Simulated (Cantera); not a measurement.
Standard-state values (1 bar) from the NASA 1993 polynomials, evaluated with Cantera. Values are per mole of reaction as written; species without (g) are pure solids or liquids, kept so even where they would boil at 1 bar.

Question: Between 300 and 1548 K, where is each reaction favourable under standard conditions?
- 4 CrN + 6 NO2(g) → 5 N2(g) + 4 CrO3(g)

Answer: 
- 4 CrN + 6 NO2(g) → 5 N2(g) + 4 CrO3(g): ΔG° is -1037 kJ at 300 K and -1521 kJ at 1548 K; it stays negative (K > 1). ΔH° is -970 kJ and ΔS° 356 J/K at 1548 K.
